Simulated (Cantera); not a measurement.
A Cantera script and its output.

```python
import numpy as np
import cantera as ct

gas = ct.Solution("gri30.yaml")
gas.TPX = 1523, 1900000, {'CH3OH': 0.028, 'O2': 0.0053, 'N2': 1}
inlet = ct.Reservoir(gas, clone=True)

reactor = ct.IdealGasConstPressureReactor(gas, energy="off", clone=False)
exhaust = ct.Reservoir(gas, clone=True)
tau = [9.6, 1.5, 0.23, 0.036, 0.0056, 0.00086, 0.00013][0]
for a, b in ((inlet, reactor), (reactor, exhaust)):
    ct.MassFlowController(a, b, mdot=lambda t: reactor.mass / tau)
net = ct.ReactorNet([reactor])
show = ['CH3OH', 'O2', 'H2O2', 'NO', 'CH2CO', 'CH4', 'C2H4']

rows = []
print(f"{'tau/s':>10s}{'T/K':>9s}" + "".join(f"{s:>11s}" for s in show))
for tau in [9.6, 1.5, 0.23, 0.036, 0.0056, 0.00086, 0.00013]:
    net.initial_time = 0.0
    net.advance(30 * tau)
    before = gas.X
    net.advance(40 * tau)
    drift = np.max(np.abs(gas.X - before) / (gas.X + 1e-9))
    rows.append([gas.T, *gas[show].X, drift])
    print(f"{tau:10.3e}{gas.T:9.1f}" + "".join(f"{x:11.3e}" for x in gas[show].X))
```

Output:

```
     tau/s      T/K      CH3OH         O2       H2O2         NO      CH2CO        CH4       C2H4
 9.600e+00   1523.0  7.511e-07  2.614e-06  1.666e-11  8.269e-12  4.197e-08  1.354e-03  2.595e-05
 1.500e+00   1523.0  3.979e-06  1.365e-05  1.056e-10  3.639e-11  9.949e-08  1.357e-03  2.074e-05
 2.300e-01   1523.0  1.259e-05  4.129e-05  6.473e-10  1.548e-10  1.615e-07  7.337e-04  8.052e-06
 3.600e-02   1523.0  2.415e-05  7.635e-05  3.310e-09  4.465e-10  1.547e-07  2.807e-04  2.500e-06
 5.600e-03   1523.0  6.524e-05  1.881e-04  1.656e-08  1.555e-09  3.117e-07  2.482e-04  1.829e-06
 8.600e-04   1523.0  2.563e-04  5.252e-04  1.127e-07  5.573e-09  9.249e-07  2.931e-04  1.748e-06
 1.300e-04   1523.0  2.128e-03  1.249e-03  2.350e-06  5.139e-09  3.107e-06  1.867e-04  5.703e-07
```

Computed with Cantera and GRI-Mech 3.0 (53 species, 325 reactions). GRI-Mech 3.0 was tuned for natural gas; its chemistry of methanol as a main component is partial and can be far from experiment. The pressure lies above the range GRI-Mech 3.0 was tuned for (to about 10 atm).
